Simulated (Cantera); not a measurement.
A freely propagating, adiabatic, planar premixed flame of C2H6 : O2 : N2 = 1 : 3.65 : 17 (molar parts), unburnt at 648 K and 6.10 bar; mixture-averaged transport, grid criteria slope 0.08 and curve 0.16, no radiation.

Computed with Cantera and GRI-Mech 3.0 (53 species, 325 reactions). Burning velocities carry a grid error of a few per cent, more on coarse grids.

x: mole fraction of selected species; z is measured from the peak of heat release.

```tsv
z (mm)	T (K)	u (m/s)	x C2H6	x O2	x OH	x CO	x C2H2	x NO
-0.256	648	0.715	0.0461	0.168	<1e-8	1.28e-5	7.35e-8	<1e-8
-0.171	653	0.721	0.0460	0.168	<1e-8	0.000139	1.07e-6	<1e-8
-0.128	664	0.735	0.0458	0.166	<1e-8	0.000478	4.23e-6	1.97e-8
-0.0853	726	0.808	0.0443	0.160	<1e-8	0.00241	2.74e-5	1.33e-7
-0.0427	…	1.19	…	…	…	…	…	…
-0.0213	1406	1.62	0.0134	0.0926	0.000111	0.0283	0.000518	6.13e-6
0	…	2.06	…	…	…	…	…	…
0.0213	1947	2.26	8.75e-7	0.0304	0.00439	0.0379	8.73e-5	2.18e-5
0.0427	2021	2.33	<1e-8	0.0228	0.00556	0.0286	2.26e-6	2.83e-5
0.0853	2105	2.41	<1e-8	0.0175	0.00556	0.0195	<1e-8	3.60e-5
0.171	2184	2.49	<1e-8	0.0137	0.00469	0.0136	<1e-8	4.55e-5
0.341	2241	2.55	<1e-8	0.0109	0.00365	0.00943	<1e-8	5.75e-5
0.683	2275	2.58	<1e-8	0.00912	0.00288	0.00650	<1e-8	7.29e-5
```

Problem. Complete the blanks.

Solution. 
- -0.0427, T (K): 1047
- -0.0427, x C2H6: 0.0318
- -0.0427, x O2: 0.129
- -0.0427, x OH: 3.36e-6
- -0.0427, x CO: 0.0138
- -0.0427, x C2H2: 0.000215
- -0.0427, x NO: 1.87e-6
- 0, T (K): 1777
- 0, x C2H6: 0.000673
- 0, x O2: 0.0520
- 0, x OH: 0.00147
- 0, x CO: 0.0426
- 0, x C2H2: 0.000730
- 0, x NO: 1.29e-5
